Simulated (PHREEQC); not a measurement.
0.044 g of hydrous ferric oxide (600 m²/g; 0.2 weak and 0.005 strong sites per Fe, Dzombak-Morel constants, diffuse double layer) in 1 kg of water with 0.3 mol/kgw of an inert sodium salt and 0.017 mmol/kgw PbCl2, 0.22 mmol/kgw NaF and 0.029 mmol/kgw BaCl2, at 25 °C; the pH is set by adding NaOH or the inert anion's acid. O2 is buffered at 0.21 atm. The system is closed to CO2. Precipitation was switched off in this run.

Computed with PHREEQC (ion-association model, wateq4f.dat).

**Question.** Predict Pb sorbed (%), F sorbed (%), surface charge σ (C/m²) at pH = 5, 6.5.

**Answer.** 
```tsv
pH	Pb sorbed (%)	F sorbed (%)	surface charge σ (C/m²)
5	16.0	7.3	0.230
6.5	88.9	2.5	0.114
```

The oxide is taken as insoluble; below pH 4 it would dissolve.
